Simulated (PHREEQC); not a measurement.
Model water analysis in mg/L, 25 °C, pH 8.08, pe 8.5:

```json
[
 {"constituent": "Na", "mg/L": "16.2"},
 {"constituent": "K", "mg/L": "9.52"},
 {"constituent": "Ca", "mg/L": "12.6"},
 {"constituent": "Mg", "mg/L": "3.44"},
 {"constituent": "Cl", "mg/L": "42.7"},
 {"constituent": "S(6) as SO4", "mg/L": "13"},
 {"constituent": "Alkalinity as HCO3", "mg/L": "20.4"},
 {"constituent": "Si as SiO2", "mg/L": "0.226"},
 {"constituent": "Li", "mg/L": "0.0101"},
 {"constituent": "Ba", "mg/L": "2.75"},
 {"constituent": "Zn", "mg/L": "0.0122"},
 {"constituent": "N(5) as NO3", "mg/L": "0.025"}
]
```

Valence states are taken as typed.

Equilibrium calculation in PHREEQC: ion-association model, phreeqc.dat.

Precipitation was switched off in this run.

Question: Order these S species by the share of S that they hold, largest first: NaSO4-, SO4-2, BaSO4, MgSO4, CaSO4.

Answer: SO4-2 (94 %), CaSO4 (3.3 %), MgSO4 (2.0 %), BaSO4 (0.58 %), NaSO4- (0.27 %)

The pH is 8.08 and the ionic strength 0.00243 mol/kgw. The solution is supersaturated, for example in Barite, so a real one may precipitate; this is no full list. The database's zinc carbonate complexes are estimates, stronger than later reviews accept.
